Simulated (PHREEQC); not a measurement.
Solution (85 °C): 0.0025 mol KHCO3, 0.00019 mol Na2HPO4 and 0.0019 mol NaCl per kg of water. Closed to the air; pH follows from the charge balance.

All values are PHREEQC results (ion-association model, phreeqc.dat), not measurements.

Precipitation was switched off in this run.

Q: What pH, ionic strength does the model give?

A: pH 8.00; ionic strength 0.00496 mol/kgw.

Q: In which forms is C present?

A: HCO3- 97 %, CO2 2.0 %, CO3-2 0.9 % of the C.

At this temperature some constants are extrapolated from 25 °C, and those without enthalpy data are left unchanged.
